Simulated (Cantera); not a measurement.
Source: NASA polynomial tables (part measured, part estimated), evaluated in Cantera. Values are per mole of reaction as written; species without (g) are pure solids or liquids, kept so even where they would boil at 1 bar.

Problem. Between 850 and 1350 K, where is each reaction favourable under standard conditions?
- Cr2O3 + 8 CrN ⇌ 5 Cr2N + 3 NO(g)

Solution. 
- Cr2O3 + 8 CrN ⇌ 5 Cr2N + 3 NO(g): ΔG° is 1246 kJ at 850 K and 979 kJ at 1350 K; it stays positive (K < 1). ΔH° is 1705 kJ and ΔS° 538 J/K at 1350 K.
